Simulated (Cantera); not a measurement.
## Stirred combustor or abatement burner

A perfectly stirred reactor is fed with 9.24 % CH₄, 14.2 % O₂, 53.4 % N₂, 23.1 % H₂O, equivalence ratio 1.3, at 3750 Torr; it is adiabatic with a 525 K inlet, and is followed from long to short residence time, starting on the burning branch (τ in s: 0.075, 0.035, 0.016, 0.0076, 0.0036, 0.0017, 0.00078, 0.00036, 0.00017, 7.9e-05, 3.7e-05, 1.7e-05).

Cantera simulation using GRI-Mech 3.0 (53 species, 325 reactions); the numbers are that mechanism's predictions, not measurements.

| τ (s) | T (K) | x CH₄ | x O₂ | x H₂O | x H₂O₂ | x CH₂ | x O | x CH₂CO |
|---|---|---|---|---|---|---|---|---|
| 0.075 | 1846 | 0.00235 | 0.000422 | 0.354 | 1.43e-8 | 1.20e-7 | 1.60e-7 | 3.67e-6 |
| 0.035 | 1845 | 0.00318 | 0.000821 | 0.355 | 2.92e-8 | 2.24e-7 | 2.98e-7 | 8.04e-6 |
| 0.016 | 1841 | 0.00403 | 0.00158 | 0.357 | 6.17e-8 | 4.10e-7 | 5.82e-7 | 1.68e-5 |
| 0.0076 | 1829 | 0.00481 | 0.00287 | 0.358 | 1.28e-7 | 6.96e-7 | 1.12e-6 | 3.22e-5 |
| 0.0036 | 1805 | 0.00570 | 0.00522 | 0.358 | 2.78e-7 | 1.09e-6 | 2.16e-6 | 6.03e-5 |
| 0.0017 | 1749 | 0.00733 | 0.0105 | 0.357 | 6.72e-7 | 1.36e-6 | 4.14e-6 | 0.000120 |
| 0.00078 | 525 | 0.0924 | 0.142 | 0.231 | <1e-12 | <1e-12 | <1e-12 | <1e-12 |
| 0.00036 | 525 | 0.0924 | 0.142 | 0.231 | <1e-12 | <1e-12 | <1e-12 | <1e-12 |
| 0.00017 | 525 | 0.0924 | 0.142 | 0.231 | <1e-12 | <1e-12 | <1e-12 | <1e-12 |
| 7.9e-5 | 525 | 0.0924 | 0.142 | 0.231 | <1e-12 | <1e-12 | <1e-12 | <1e-12 |
| 3.7e-5 | 525 | 0.0924 | 0.142 | 0.231 | <1e-12 | <1e-12 | <1e-12 | <1e-12 |
| 1.7e-5 | 525 | 0.0924 | 0.142 | 0.231 | <1e-12 | <1e-12 | <1e-12 | <1e-12 |
x: mole fraction; the columns are a selection and need not sum to one.
